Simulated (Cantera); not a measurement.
A perfectly stirred reactor is fed with CH4 : CO2 : N2 = 1 : 0.7 : 0.0097 (molar parts), at 1000000 Pa; it is held at 2100 K, and followed from long to short residence time.

Cantera simulation using GRI-Mech 3.0 (53 species, 325 reactions); the numbers are that mechanism's predictions, not measurements.

One state of this run: x CH4 = 0.00956; x CO2 = 0.00202; x HO2 = <1e-12; x C2H2 = 0.0461; x C2H6 = 2.65e-6. x: mole fraction; the columns are a selection and need not sum to one.

Which value of τ (s) does it belong to?
A. 0.023
B. 1.4
C. 0.091
D. 5.6

C, 0.091
